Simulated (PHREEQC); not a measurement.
PHREEQC input (ion-association model, phreeqc.dat):

```
SOLUTION 1
  temp 56
  units mol/kgw
  pH 7 charge
  N(5) 0.00298
  Pb 0.0013
  Cl 0.065
  Na 0.065
  Zn 0.00019
END
```

Output (species under 1e-08 mol/kgw left out):

```
Initial solution 1.

-----------------------------Solution composition------------------------------

	Elements           Molality       Moles

	Cl                6.500e-02   6.500e-02
	N(5)              2.980e-03   2.980e-03
	Na                6.500e-02   6.500e-02
	Pb                1.300e-03   1.300e-03
	Zn                1.900e-04   1.900e-04

----------------------------Description of solution----------------------------

                                       pH  =   5.687      Charge balance
                                       pe  =   4.000
    Specific Conductance (µS/cm,  56°C)  = 12796
                        Density (g/cm³)  =   0.98817
                               Volume (L)  =   1.01629
                        Activity of water  =   0.998
                 Ionic strength (mol/kgw)  =   6.760e-02
                       Mass of water (kg)  =   1.000e+00
                 Total alkalinity (eq/kg)  =   4.898e-14
                       Temperature (°C)  =  56.00
                  Electrical balance (eq)  =   2.497e-12
 Percent error, 100*(Cat-|An|)/(Cat+|An|)  =   0.00
                               Iterations  =   5
                                  Total H  = 1.110124e+02
                                  Total O  = 5.551516e+01

----------------------------Distribution of species----------------------------

                                               Log       Log       Log    mole V
   Species          Molality    Activity  Molality  Activity     Gamma  cm³/mol

   H+              2.468e-06   2.058e-06    -5.608    -5.687    -0.079      0.00
   OH-             4.815e-08   3.755e-08    -7.317    -7.425    -0.108     -3.51
   H2O             5.551e+01   9.977e-01     1.744    -0.001     0.000     18.29
Cl            6.500e-02
   Cl-             6.405e-02   5.020e-02    -1.193    -1.299    -0.106     18.42
   PbCl+           8.386e-04   6.650e-04    -3.076    -3.177    -0.101      8.88
   ZnCl+           3.636e-05   2.858e-05    -4.439    -4.544    -0.104      7.00
   PbCl2           3.083e-05   3.131e-05    -4.511    -4.504     0.007     36.72
   PbCl3-          1.872e-06   1.485e-06    -5.728    -5.828    -0.101     68.60
   ZnCl2           1.656e-06   1.682e-06    -5.781    -5.774     0.007     60.06
   ZnCl3-          1.426e-07   1.121e-07    -6.846    -6.950    -0.104     18.40
   PbCl4-2         1.119e-07   4.428e-08    -6.951    -7.354    -0.403    105.18
   ZnOHCl          4.866e-08   4.942e-08    -7.313    -7.306     0.007     (0)
N(5)          2.980e-03
   NO3-            2.973e-03   2.299e-03    -2.527    -2.638    -0.112     31.69
   PbNO3+          7.113e-06   5.640e-06    -5.148    -5.249    -0.101     (0)
Na            6.500e-02
   Na+             6.500e-02   5.182e-02    -1.187    -1.285    -0.098     -0.07
Pb            1.300e-03
   PbCl+           8.386e-04   6.650e-04    -3.076    -3.177    -0.101      8.88
   Pb+2            4.194e-04   1.659e-04    -3.377    -3.780    -0.403    -15.31
   PbCl2           3.083e-05   3.131e-05    -4.511    -4.504     0.007     36.72
   PbNO3+          7.113e-06   5.640e-06    -5.148    -5.249    -0.101     (0)
   PbOH+           1.978e-06   1.568e-06    -5.704    -5.805    -0.101     (0)
   PbCl3-          1.872e-06   1.485e-06    -5.728    -5.828    -0.101     68.60
   PbCl4-2         1.119e-07   4.428e-08    -6.951    -7.354    -0.403    105.18
   Pb2OH+3         4.695e-08   5.824e-09    -7.328    -8.235    -0.906     (0)
Zn            1.900e-04
   Zn+2            1.514e-04   6.133e-05    -3.820    -4.212    -0.393    -26.46
   ZnCl+           3.636e-05   2.858e-05    -4.439    -4.544    -0.104      7.00
   ZnCl2           1.656e-06   1.682e-06    -5.781    -5.774     0.007     60.06
   ZnOH+           3.460e-07   2.744e-07    -6.461    -6.562    -0.101     (0)
   ZnCl3-          1.426e-07   1.121e-07    -6.846    -6.950    -0.104     18.40
   ZnOHCl          4.866e-08   4.942e-08    -7.313    -7.306     0.007     (0)

------------------------------Saturation indices-------------------------------

  Phase               SI** log IAP   log K(329 K,   1 atm)

  H2(g)           -19.51    -22.64   -3.14  H2
  H2O(g)           -0.79     -0.00    0.79  H2O
  Halite           -4.18     -2.58    1.59  NaCl
  O2(g)           -34.98    -38.03   -3.05  O2
  Pb(OH)2           0.41      7.59    7.18  Pb(OH)2
  Zn(OH)2(e)       -4.34      7.16   11.50  Zn(OH)2

**For a gas, SI = log10(fugacity). Fugacity = pressure * phi / 1 atm.
  For ideal gases, phi = 1.
```

No solid was allowed to form. The solution is supersaturated, for example in Pb(OH)2, so a real one may precipitate; this is no full list. At this temperature some constants are extrapolated from 25 °C, and those without enthalpy data are left unchanged. Rows of some solids may be left out of the saturation table. The pe isn't typed and stays at its default of 4, so the indices of metals, sulfur and redox gases mean little. Solids whose constants lack an enthalpy keep their 25 °C log K in the table.
